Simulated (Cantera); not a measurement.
Input: 1 mol Ti, 10 mol NH3, equilibrated at 1100 °C and 1330 Pa.

These are equilibrium values from Cantera (NASA tables, ideal gas, pure condensed phases), not measurements of a reactor. Candidate condensed phases: Ti, TiN; 10 gas species. TiN: taken at fixed stoichiometry. Equilibrium is a limit: real reactors are often held back by kinetics, nucleation or transport.

Base state: H2 0.769, N2 0.231, H 2.53e-5 (mole fractions); condensed: TiN(s).

Q: What changes in the equilibrium state with this change: temperature from 1100 °C to 1950 °C?

A: 
```json
[
 {"species": "H2", "before": "0.769", "after": "0.727"},
 {"species": "N2", "before": "0.231", "after": "0.225"},
 {"species": "H", "before": "2.53e-5", "after": "0.0473"},
 {"species": "Ti", "before": "<1e-9", "after": "0.000199"},
 {"species": "TiN(s), mol", "before": "1.00", "after": "0.996"}
]
```
